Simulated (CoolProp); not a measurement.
R1234ze(E) at 298.15 K and 0.121 MPa flows at 0.059 m/s in a round tube of 12.7 mm bore and 15 µm roughness, fully developed (64/Re and Nu = 3.66 if laminar; Colebrook and Gnielinski if turbulent). Each further row changes one setting.

Values from CoolProp's reference Helmholtz-energy equation of state, Thol 2016.

| case | Reynolds number | Darcy friction factor | pressure drop (Pa/m) | heat-transfer coefficient (W/(m² K)) | mass flow (kg/h) |
|---|---|---|---|---|---|
| as stated | 348 | 0.184 | 0.145 | 3.97 | 0.154 |
| velocity 0.118 m/s | 695 | 0.0921 | 0.289 | 3.97 | ___ |
| diameter 25.4 mm | 695 | 0.0921 | ___ | ___ | 0.617 |

Task: Complete the blanks.

Result: 
- velocity 0.118 m/s, mass flow (kg/h): 0.308
- diameter 25.4 mm, pressure drop (Pa/m): 0.0361
- diameter 25.4 mm, heat-transfer coefficient (W/(m² K)): 1.98

Viscosity comes from a separate model (Bell 2016), an estimate that may be off by 10 % or more. Thermal conductivity comes from a separate model (Perkins 2011).
